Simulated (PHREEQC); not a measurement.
0.47 mol of Quartz (SiO2) reacts with 1 kg of water holding 0.00083 mol/kgw KCl at 80 °C by the database's rate law, with 1.5 m² per mol, salt factor 1. Oxygen alone is held at its pressure in air (log pO2 = -0.68). The system is closed to CO2. Only these solids could form: Sylvite.

Base run: PHREEQC, ion-association model, phreeqc.dat. Each further column changes one thing. The table gives pH.

```
time (s)  base  surface area ten times larger  temperature from 80 to 95 °C
--------  ----  -----------------------------  ----------------------------
6250000   6.28                           6.21                          6.13
1.25e7    6.27                           6.18                          6.11
1.88e7    6.26                           6.16                          6.10
2.50e7    6.25                           6.14                          6.08
3.75e7    6.24                           6.13                          6.06
4.38e7    6.23                           6.13                          6.05
5.00e7    6.22                           6.13                          6.04
5.62e7    6.22                           6.13                          6.04
6.25e7    6.21                           6.13                          6.03
6.88e7    6.21                           6.13                          6.03
8.12e7    6.20                           6.13                          6.02
8.75e7    6.19                           6.13                          6.02
9.38e7    6.19                           6.13                          6.02
1.00e8    6.19                           6.13                          6.01
```

Constants without temperature data keep their 25 °C values here.
